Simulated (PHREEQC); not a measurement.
## Hard or scaling water: speciation

Consider water at 25 °C with 0.04 mol/kgw SrCl2, 0.0007 mol/kgw Na2SO4 and 0.003 mol/kgw KCl. Closed to the air; pH follows from the charge balance.

Model: ion-association model, phreeqc.dat, run in PHREEQC.

Each row changes one thing in this solution. This is a speciation only: nothing precipitates in the calculation.

```json
[
 {"case": "as made", "pH": "6.97", "ionic strength (mol/kgw)": "0.124", "SrOH+ (mol/kgw)": "9.02e-9", "SI of Sylvite (KCl)": "-4.75"},
 {"case": "0.0096 mol/kgw CdBr2 added", "pH": "5.95", "ionic strength (mol/kgw)": "0.136", "SrOH+ (mol/kgw)": "8.49e-10", "SI of Sylvite (KCl)": "-4.80"},
 {"case": "KCl from 0.003 to 0.006 mol/kgw", "pH": "6.96", "ionic strength (mol/kgw)": "?", "SrOH+ (mol/kgw)": "8.97e-9", "SI of Sylvite (KCl)": "-4.44"},
 {"case": "diluted 2-fold with water", "pH": "6.98", "ionic strength (mol/kgw)": "?", "SrOH+ (mol/kgw)": "5.34e-9", "SI of Sylvite (KCl)": "?"},
 {"case": "Na2SO4 from 0.0007 to 0.0014 mol/kgw", "pH": "6.97", "ionic strength (mol/kgw)": "0.124", "SrOH+ (mol/kgw)": "8.99e-9", "SI of Sylvite (KCl)": "?"},
 {"case": "temperature from 25 to 10 °C", "pH": "7.20", "ionic strength (mol/kgw)": "0.124", "SrOH+ (mol/kgw)": "1.57e-8", "SI of Sylvite (KCl)": "-4.67"},
 {"case": "Na2SO4 left out", "pH": "6.96", "ionic strength (mol/kgw)": "?", "SrOH+ (mol/kgw)": "9.05e-9", "SI of Sylvite (KCl)": "-4.75"}
]
```

Question: Some entries are withheld; supply them.

Answer: 
- KCl from 0.003 to 0.006 mol/kgw, ionic strength (mol/kgw): 0.127
- diluted 2-fold with water, ionic strength (mol/kgw): 0.0619
- diluted 2-fold with water, SI of Sylvite (KCl): -5.30
- Na2SO4 from 0.0007 to 0.0014 mol/kgw, SI of Sylvite (KCl): -4.76
- Na2SO4 left out, ionic strength (mol/kgw): 0.123

Some of these states are supersaturated (in Celestite, for instance). Away from 25 °C the constants follow the database's enthalpies or fits; those with neither stay at their 25 °C values.
